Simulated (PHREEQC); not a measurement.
PHREEQC input (ion-association model, phreeqc.dat):

```
SOLUTION 1
  temp 76
  units mol/kgw
  pH 7 charge
  F 0.00512
  N(-3) 0.001
  Si 0.00052
  P 0.0182
  S(6) 0.0002
END
```

Output:

```
Initial solution 1.

-----------------------------Solution composition------------------------------

	Elements           Molality       Moles

	F                 5.120e-03   5.120e-03
	N(-3)             1.000e-03   1.000e-03
	P                 1.820e-02   1.820e-02
	S(6)              2.000e-04   2.000e-04
	Si                5.200e-04   5.200e-04

----------------------------Description of solution----------------------------

                                       pH  =   2.195      Charge balance
                                       pe  =   4.000
    Specific Conductance (µS/cm,  76°C)  = 6202
                        Density (g/cm³)  =   0.97532
                               Volume (L)  =   1.02732
                        Activity of water  =   0.999
                 Ionic strength (mol/kgw)  =   8.072e-03
                       Mass of water (kg)  =   1.000e+00
                 Total alkalinity (eq/kg)  =  -2.272e-02
                       Temperature (°C)  =  76.00
                  Electrical balance (eq)  =  -1.603e-14
 Percent error, 100*(Cat-|An|)/(Cat+|An|)  =  -0.00
                               Iterations  =  10
                                  Total H  = 1.110776e+02
                                  Total O  = 5.558189e+01

----------------------------Distribution of species----------------------------

                                               Log       Log       Log    mole V
   Species          Molality    Activity  Molality  Activity     Gamma  cm³/mol

   H+              6.996e-03   6.382e-03    -2.155    -2.195    -0.040      0.00
   OH-             3.743e-11   3.367e-11   -10.427   -10.473    -0.046     -4.38
   H2O             5.551e+01   9.995e-01     1.744    -0.000     0.000     18.49
F             5.120e-03
   HF              4.892e-03   4.901e-03    -2.310    -2.310     0.001     13.84
   F-              2.092e-04   1.882e-04    -3.679    -3.725    -0.046     -2.38
   HF2-            4.433e-06   3.994e-06    -5.353    -5.399    -0.045     22.45
   SiF6-2          1.584e-06   1.055e-06    -5.800    -5.977    -0.177     42.52
H(0)          3.730e-16
   H2              1.865e-16   1.869e-16   -15.729   -15.728     0.001     28.58
N(-3)         1.000e-03
   NH4+            9.994e-04   8.963e-04    -3.000    -3.048    -0.047     18.06
   NH4SO4-         6.354e-07   5.725e-07    -6.197    -6.242    -0.045     46.52
   NH3             1.696e-09   1.699e-09    -8.771    -8.770     0.001     24.48
O(0)          0.000e+00
   O2              0.000e+00   0.000e+00   -46.870   -46.869     0.001     33.02
P             1.820e-02
   H3PO4           1.070e-02   1.072e-02    -1.971    -1.970     0.001     49.01
   H2PO4-          7.504e-03   6.786e-03    -2.125    -2.168    -0.044     31.61
   HPO4-2          1.265e-07   8.427e-08    -6.898    -7.074    -0.177      3.51
   PO4-3           3.637e-17   1.421e-17   -16.439   -16.847    -0.408    -29.44
S(6)          2.000e-04
   HSO4-           1.249e-04   1.125e-04    -3.904    -3.949    -0.045     41.41
   SO4-2           7.451e-05   4.958e-05    -4.128    -4.305    -0.177     15.61
   NH4SO4-         6.354e-07   5.725e-07    -6.197    -6.242    -0.045     46.52
Si            5.200e-04
   H4SiO4          5.184e-04   5.194e-04    -3.285    -3.285     0.001     49.50
   SiF6-2          1.584e-06   1.055e-06    -5.800    -5.977    -0.177     42.52
   H3SiO4-         4.920e-11   4.433e-11   -10.308   -10.353    -0.045     27.59
   H2SiO4-2        8.264e-21   5.526e-21   -20.083   -20.258    -0.175     (0)

------------------------------Saturation indices-------------------------------

  Phase               SI** log IAP   log K(349 K,   1 atm)

  Chalcedony       -0.24     -3.28   -3.05  SiO2
  H2(g)           -12.60    -15.73   -3.13  H2
  H2O(g)           -0.41     -0.00    0.40  H2O
  NH3(g)           -9.69     -8.77    0.92  NH3
  O2(g)           -43.77    -46.87   -3.10  O2
  Quartz            0.06     -3.28   -3.34  SiO2
  SiO2(a)          -0.93     -3.28   -2.35  SiO2

**For a gas, SI = log10(fugacity). Fugacity = pressure * phi / 1 atm.
  For ideal gases, phi = 1.
```

No solid was allowed to form. Examples of supersaturated solids here: Quartz (slow to form). Others may be too. Species that the database lacks are ignored. At this temperature some constants are extrapolated from 25 °C, and those without enthalpy data are left unchanged. SiF6-2 is the database's only silicon fluoride. Rows of some solids may be left out of the saturation table. The pe isn't typed and stays at its default of 4, so the indices of metals, sulfur and redox gases mean little. Solids whose constants lack an enthalpy keep their 25 °C log K in the table.
